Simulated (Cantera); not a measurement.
Charge: 1 mol Ti(NMe2)4, 2.3 mol N2, 0.93 mol C3H8, held at 1100 K and 7.50 Torr.

Method: chemical equilibrium by Gibbs-energy minimisation in Cantera with the NASA 1993 tables (ideal gas, pure condensed phases). Candidate condensed phases: C, C6H6, C7H8, C8H18, Ti, TiC, TiN; 93 gas species. The feed counts by its element totals alone. TiN: taken at fixed stoichiometry. The numbers say what is thermodynamically allowed, not how fast it happens.

**Question.** What is the equilibrium state?

**Answer.** 
```json
{
 "x(H2)": "0.805",
 "x(N2)": "0.195",
 "x(CH4)": "0.000233",
 "x(HCN)": "8.80e-6",
 "x(NH3)": "1.01e-6",
 "n(C(graphite))": "10.8 mol",
 "n(TiN(s))": "1.00 mol",
 "gas_amount": "19.52 mol",
 "log10 activity of Ti(α) (absent)": "-9.74"
}
```
